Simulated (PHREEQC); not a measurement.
PHREEQC input (ion-association model, wateq4f.dat):

```
SOLUTION 1
  temp 25
  units mmol/kgw
  pH 7 charge
  B 1.3
  C(4) 28
  K 56
END
```

Output (species under 1e-12 mol/kgw left out):

```
Initial solution 1.

-----------------------------Solution composition------------------------------

	Elements           Molality       Moles

	B                 1.300e-03   1.300e-03
	C(4)              2.800e-02   2.800e-02
	K                 5.600e-02   5.600e-02

----------------------------Description of solution----------------------------

                                       pH  =  11.022      Charge balance
                                       pe  =   4.000
                        Activity of water  =   0.999
                 Ionic strength (mol/kgw)  =   8.136e-02
                       Mass of water (kg)  =   1.000e+00
                 Total alkalinity (eq/kg)  =   5.600e-02
                       Total CO2 (mol/kg)  =   2.800e-02
                       Temperature (°C)  =  25.00
                  Electrical balance (eq)  =  -5.941e-17
 Percent error, 100*(Cat-|An|)/(Cat+|An|)  =  -0.00
                               Iterations  =   9
                                  Total H  = 1.110190e+02
                                  Total O  = 5.559547e+01

----------------------------Distribution of species----------------------------

                                               Log       Log       Log    mole V
   Species          Molality    Activity  Molality  Activity     Gamma  cm³/mol

   OH-             1.353e-03   1.052e-03    -2.869    -2.978    -0.110     (0)
   H+              1.140e-11   9.505e-12   -10.943   -11.022    -0.079      0.00
   H2O             5.551e+01   9.985e-01     1.744    -0.001     0.000     18.07
B             1.300e-03
   H2BO3-          1.284e-03   9.789e-04    -2.891    -3.009    -0.118     (0)
   H3BO3           1.587e-05   1.617e-05    -4.799    -4.791     0.008     (0)
C(4)          2.800e-02
   CO3-2           2.536e-02   1.042e-02    -1.596    -1.982    -0.386     (0)
   HCO3-           2.637e-03   2.111e-03    -2.579    -2.675    -0.097     (0)
   CO2             4.435e-08   4.519e-08    -7.353    -7.345     0.008     (0)
K             5.600e-02
   K+              5.600e-02   4.364e-02    -1.252    -1.360    -0.108     (0)

------------------------------Saturation indices-------------------------------

  Phase               SI** log IAP   log K(298 K,   1 atm)

  CO2(g)           -5.88     -7.34   -1.47  CO2
  H2(g)           -30.04    -33.19   -3.15  H2
  H2O(g)           -1.51     -0.00    1.51  H2O
  O2(g)           -23.10    -25.99   -2.89  O2

**For a gas, SI = log10(fugacity). Fugacity = pressure * phi / 1 atm.
  For ideal gases, phi = 1.
```

Precipitation was switched off in this run. Species that the database lacks are ignored. Rows of some solids may be left out of the saturation table. The pe isn't typed and stays at its default of 4, so the indices of metals, sulfur and redox gases mean little.
